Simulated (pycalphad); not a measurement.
## Phase fractions of Mg-0.72Cu-7.64Si (at.%)

Source of the numbers: pycalphad with the COST 507 light-alloy database (1999); pressure 1 atm. The database dates from 1999; later assessments differ in places, in temperatures and in the compounds included. Phase fractions are per mole of atoms. Kinetics are ignored, which matters at the lower temperatures.

| T (K) | liquid | MG2SI | hcp | CUMG2 |
|---|---|---|---|---|
| 1125 | 1.000 | - | - | - |
| 1075 | 0.937 | 0.063 | - | - |
| 1025 | 0.879 | 0.121 | - | - |
| 975 | 0.839 | 0.161 | - | - |
| 925 | 0.812 | 0.188 | - | - |
| 875 | 0.151 | 0.222 | 0.627 | - |
| 825 | 0.069 | 0.226 | 0.705 | - |
| 775 | 0.047 | 0.227 | 0.726 | - |
| 725 | - | 0.229 | 0.750 | 0.021 |
| 675 | - | 0.229 | 0.750 | 0.021 |
| 625 | - | 0.229 | 0.749 | 0.021 |
| 575 | - | 0.229 | 0.749 | 0.022 |
| 525 | - | 0.229 | 0.749 | 0.022 |
| 475 | - | 0.229 | 0.749 | 0.022 |
| 425 | - | 0.229 | 0.749 | 0.022 |
| 375 | - | 0.229 | 0.749 | 0.022 |

Database names, with the compositions (at.%) that they take in these runs: MG2SI: Mg 67 Si 33; CUMG2: Mg 67 Cu 33.
